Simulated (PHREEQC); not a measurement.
PHREEQC input (ion-association model, wateq4f.dat):

```
SOLUTION 1
  temp 85
  units mmol/kgw
  pH 3.14
  pe 8.4
  Na 1.78
  K 0.00209
  Ca 1.64
  Mg 1.21
  Cl 0.599
  S(6) 4.72
  Ni 0.0644
  Li 0.0171
  N(5) 0.00468
  Cu(2) 0.00655
  Al 0.886
END
```

Output (species under 1e-10 mol/kgw left out):

```
Initial solution 1.

-----------------------------Solution composition------------------------------

	Elements           Molality       Moles

	Al                8.860e-04   8.860e-04
	Ca                1.640e-03   1.640e-03
	Cl                5.990e-04   5.990e-04
	Cu(2)             6.550e-06   6.550e-06
	K                 2.090e-06   2.090e-06
	Li                1.710e-05   1.710e-05
	Mg                1.210e-03   1.210e-03
	N(5)              4.680e-06   4.680e-06
	Na                1.780e-03   1.780e-03
	Ni                6.440e-05   6.440e-05
	S(6)              4.720e-03   4.720e-03

----------------------------Description of solution----------------------------

                                       pH  =   3.140
                                       pe  =   8.400
                        Activity of water  =   1.000
                 Ionic strength (mol/kgw)  =   1.201e-02
                       Mass of water (kg)  =   1.000e+00
                 Total alkalinity (eq/kg)  =  -1.318e-03
                       Temperature (°C)  =  85.00
                  Electrical balance (eq)  =   1.573e-03
 Percent error, 100*(Cat-|An|)/(Cat+|An|)  =  11.23
                               Iterations  =  10
                                  Total H  = 1.110139e+02
                                  Total O  = 5.552518e+01

----------------------------Distribution of species----------------------------

                                               Log       Log       Log    mole V
   Species          Molality    Activity  Molality  Activity     Gamma  cm³/mol

   H+              8.081e-04   7.244e-04    -3.093    -3.140    -0.047      0.00
   OH-             4.753e-10   4.177e-10    -9.323    -9.379    -0.056     (0)
   H2O             5.551e+01   9.998e-01     1.744    -0.000     0.000     18.60
Al            8.860e-04
   AlSO4+          6.292e-04   5.553e-04    -3.201    -3.255    -0.054     (0)
   Al+3            1.616e-04   6.043e-05    -3.792    -4.219    -0.427     (0)
   AlOH+2          4.354e-05   2.678e-05    -4.361    -4.572    -0.211     (0)
   Al(SO4)2-       3.816e-05   3.368e-05    -4.418    -4.473    -0.054     (0)
   Al(OH)2+        1.326e-05   1.174e-05    -4.877    -4.930    -0.053     (0)
   AlHSO4+2        1.466e-07   8.835e-08    -6.834    -7.054    -0.220     (0)
   Al(OH)3         4.489e-08   4.501e-08    -7.348    -7.347     0.001     (0)
   Al(OH)4-        6.639e-10   5.859e-10    -9.178    -9.232    -0.054     (0)
Ca            1.640e-03
   Ca+2            1.261e-03   7.745e-04    -2.899    -3.111    -0.212     (0)
   CaSO4           3.737e-04   3.747e-04    -3.427    -3.426     0.001     (0)
   CaHSO4+         5.358e-06   4.720e-06    -5.271    -5.326    -0.055     (0)
Cl            5.990e-04
   Cl-             5.989e-04   5.266e-04    -3.223    -3.279    -0.056     (0)
   CuCl+           5.884e-08   5.182e-08    -7.230    -7.285    -0.055     (0)
   NiCl+           4.570e-08   4.026e-08    -7.340    -7.395    -0.055     (0)
Cu(2)         6.550e-06
   Cu+2            5.106e-06   3.169e-06    -5.292    -5.499    -0.207     (0)
   CuSO4           1.385e-06   1.389e-06    -5.858    -5.857     0.001     (0)
   CuCl+           5.884e-08   5.182e-08    -7.230    -7.285    -0.055     (0)
K             2.090e-06
   K+              2.038e-06   1.792e-06    -5.691    -5.747    -0.056     (0)
   KSO4-           5.170e-08   4.578e-08    -7.287    -7.339    -0.053     (0)
Li            1.710e-05
   Li+             1.699e-05   1.508e-05    -4.770    -4.822    -0.052     (0)
   LiSO4-          1.132e-07   1.001e-07    -6.946    -7.000    -0.053     (0)
Mg            1.210e-03
   Mg+2            6.732e-04   4.170e-04    -3.172    -3.380    -0.208     (0)
   MgSO4           5.368e-04   5.383e-04    -3.270    -3.269     0.001     (0)
   MgOH+           2.138e-10   1.901e-10    -9.670    -9.721    -0.051     (0)
N(5)          4.680e-06
   NO3-            4.680e-06   4.104e-06    -5.330    -5.387    -0.057     (0)
Na            1.780e-03
   Na+             1.762e-03   1.555e-03    -2.754    -2.808    -0.054     (0)
   NaSO4-          1.837e-05   1.627e-05    -4.736    -4.789    -0.053     (0)
Ni            6.440e-05
   Ni+2            5.052e-05   3.044e-05    -4.297    -4.517    -0.220     (0)
   NiSO4           1.383e-05   1.387e-05    -4.859    -4.858     0.001     (0)
   NiCl+           4.570e-08   4.026e-08    -7.340    -7.395    -0.055     (0)
   Ni(SO4)2-2      1.224e-09   7.372e-10    -8.912    -9.132    -0.220     (0)
   NiOH+           2.205e-10   1.943e-10    -9.657    -9.712    -0.055     (0)
S(6)          4.720e-03
   SO4-2           2.490e-03   1.521e-03    -2.604    -2.818    -0.214     (0)
   AlSO4+          6.292e-04   5.553e-04    -3.201    -3.255    -0.054     (0)
   HSO4-           5.744e-04   5.070e-04    -3.241    -3.295    -0.054     (0)
   MgSO4           5.368e-04   5.383e-04    -3.270    -3.269     0.001     (0)
   CaSO4           3.737e-04   3.747e-04    -3.427    -3.426     0.001     (0)
   Al(SO4)2-       3.816e-05   3.368e-05    -4.418    -4.473    -0.054     (0)
   NaSO4-          1.837e-05   1.627e-05    -4.736    -4.789    -0.053     (0)
   NiSO4           1.383e-05   1.387e-05    -4.859    -4.858     0.001     (0)
   CaHSO4+         5.358e-06   4.720e-06    -5.271    -5.326    -0.055     (0)
   CuSO4           1.385e-06   1.389e-06    -5.858    -5.857     0.001     (0)
   AlHSO4+2        1.466e-07   8.835e-08    -6.834    -7.054    -0.220     (0)
   LiSO4-          1.132e-07   1.001e-07    -6.946    -7.000    -0.053     (0)
   KSO4-           5.170e-08   4.578e-08    -7.287    -7.339    -0.053     (0)
   Ni(SO4)2-2      1.224e-09   7.372e-10    -8.912    -9.132    -0.220     (0)

------------------------------Saturation indices-------------------------------

  Phase               SI** log IAP   log K(358 K,   1 atm)

  Al(OH)3(a)       -2.34      5.20    7.55  Al(OH)3
  AlumK           -11.32    -15.60   -4.28  KAl(SO4)2:12H2O
  Alunite           2.37     -5.20   -7.57  KAl3(SO4)2(OH)6
  Antlerite       -15.05     -6.76    8.29  Cu3(OH)4SO4
  Atacamite        -9.90     -4.86    5.04  Cu2(OH)3Cl
  Basaluminite    -10.99     11.71   22.70  Al4(OH)10SO4
  Boehmite          0.08      5.20    5.12  AlOOH
  Brochantite     -21.31     -5.97   15.34  Cu4(OH)6SO4
  Brucite         -10.61      2.90   13.51  Mg(OH)2
  Bunsenite        -7.75      1.76    9.51  NiO
  Chalcanthite     -5.85     -8.32   -2.46  CuSO4:5H2O
  Cu(OH)2          -5.99      0.78    6.77  Cu(OH)2
  Cu2(OH)3NO3     -14.07     -6.97    7.11  Cu2(OH)3NO3
  CuOCuSO4        -14.70     -7.54    7.16  CuO:CuSO4
  CuSO4            -9.10     -8.32    0.78  CuSO4
  Diaspore          1.35      5.20    3.85  AlOOH
  Epsomite         -4.40     -6.20   -1.79  MgSO4:7H2O
  Gibbsite         -0.11      5.20    5.31  Al(OH)3
  Gypsum           -1.16     -5.93   -4.77  CaSO4:2H2O
  H2(g)           -23.08    -26.45   -3.37  H2
  H2O(g)           -0.22     -0.00    0.22  H2O
  Halite           -7.78     -6.09    1.69  NaCl
  Jurbanite        -0.67     -3.90   -3.23  AlOHSO4
  Langite         -17.90     -5.97   11.93  Cu4(OH)6SO4:H2O
  Melanothallite  -14.27    -12.06    2.22  CuCl2
  Mirabilite       -9.65     -8.44    1.22  Na2SO4:10H2O
  Morenosite       -5.34     -7.34   -2.00  NiSO4:7H2O
  Ni(OH)2         -12.78      1.76   14.54  Ni(OH)2
  Ni4(OH)6SO4     -34.04     -2.04   32.00  Ni4(OH)6SO4
  O2(g)           -20.26    -23.37   -3.11  O2
  Portlandite     -15.82      3.17   18.99  Ca(OH)2
  Retgersite       -5.43     -7.33   -1.90  NiSO4:6H2O
  Tenorite         -4.97      0.78    5.75  CuO
  Thenardite       -8.19     -8.43   -0.25  Na2SO4

**For a gas, SI = log10(fugacity). Fugacity = pressure * phi / 1 atm.
  For ideal gases, phi = 1.
```

This is a speciation only: nothing precipitates in the calculation. The solution is supersaturated, for example in Boehmite (slow to form), so a real one may precipitate; this is no full list. Species that the database lacks are ignored. At this temperature some constants are extrapolated from 25 °C, and those without enthalpy data are left unchanged. Rows of some solids may be left out of the saturation table. Solids whose constants lack an enthalpy keep their 25 °C log K in the table.
